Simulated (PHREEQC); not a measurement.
Predominance of As at 25 °C: total As 0.003 mol/kgw, in an inert sodium salt; pH is set by adding NaOH or an inert acid, and the ionic strength runs from 0.019 to 0.17 mol/kgw over the map. No CO2 enters from the air. The second axis is pe, inside the stability field of water, with full redox equilibrium. The run lets Arsenolite, As_native precipitate or redissolve, and no other solid.  Each point names the form that holds most of the As.

All values are PHREEQC results (ion-association model, wateq4f.dat), not measurements.

Task: Which form predominates at each of these points? (1) pH 3, pe 3.5 (Eh 0.21 V); (2) pH 1, pe 11 (Eh 0.65 V); (3) pH 13, pe 2 (Eh 0.12 V).

Result: (1) H3AsO3 (aq); (2) H3AsO4 (aq); (3) AsO4-3.

Phases and species missing from the database can't appear, and slow reactions may keep a real system off this map.
